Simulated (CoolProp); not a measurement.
The fluid at 298.15 K and 0.696 MPa (stagnation) flows isentropically through a choked orifice. The same conditions are run with several fluids, on thermodynamics alone (safety and materials aside).

Model: reference Helmholtz-energy equation of state of each fluid (CHF3 (R23): Penoncello 2003; R1123: Akasaka 2020; nitrous oxide: Lemmon 2006; carbonyl sulfide: Lemmon 2006; CH3F (R41): Lemmon 2006), in CoolProp.

```json
[
 {"fluid": "CHF3 (R23)", "throat to inlet pressure ratio": "0.565", "mass flux (kg/(m² s))": "(withheld)", "throat temperature (K)": "269.7"},
 {"fluid": "R1123", "throat to inlet pressure ratio": "0.582", "mass flux (kg/(m² s))": "(withheld)", "throat temperature (K)": "277.1"},
 {"fluid": "nitrous oxide", "throat to inlet pressure ratio": "(withheld)", "mass flux (kg/(m² s))": "(withheld)", "throat temperature (K)": "260.3"},
 {"fluid": "carbonyl sulfide", "throat to inlet pressure ratio": "0.556", "mass flux (kg/(m² s))": "2340", "throat temperature (K)": "262.7"},
 {"fluid": "CH3F (R41)", "throat to inlet pressure ratio": "0.547", "mass flux (kg/(m² s))": "1760", "throat temperature (K)": "259.4"}
]
```

### Question
What belongs in the gaps?

### Answer

- CHF3 (R23), mass flux (kg/(m² s)): 2460
- R1123, mass flux (kg/(m² s)): 2630
- nitrous oxide, throat to inlet pressure ratio: 0.548
- nitrous oxide, mass flux (kg/(m² s)): 1980
